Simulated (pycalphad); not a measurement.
Source of the numbers: pycalphad with the COST 507 light-alloy database (1999); pressure 1 atm. These are 1990s assessments: newer ones move some temperatures and phases. Phase fractions are per mole of atoms.

**Question.** Give the equilibrium state of Si-88.28V (wt.%) at 1152 °C.

**Answer.** SIV3, fraction 0.951, with 87.7 V wt.%; bcc, fraction 0.049, with 98.7 V wt.%.

**Question.** Give the equilibrium state of Si-88.28V (wt.%) at 1827 °C.

**Answer.** SIV3, fraction 0.850, with 87.5 V wt.%; liquid, fraction 0.150, with 92.4 V wt.%.

Database names, with the compositions (at.%) that they take in these runs: SIV3: V 75-80 Si 20-25.
